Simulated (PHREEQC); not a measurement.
Consider water at 25 °C with 0.0038 mol/kgw Na2S and 0.002 mol/kgw H4SiO4. Closed to the air; pH follows from the charge balance.

All values are PHREEQC results (ion-association model, phreeqc.dat), not measurements.

Task: Give the saturation index SI = log(IAP/K) of Chalcedony (SiO2), SiO2(a) (SiO2), before anything precipitates. Which could form?

Result: Chalcedony -0.58; SiO2(a) -1.42. All of them are undersaturated. (pH 11.20.)
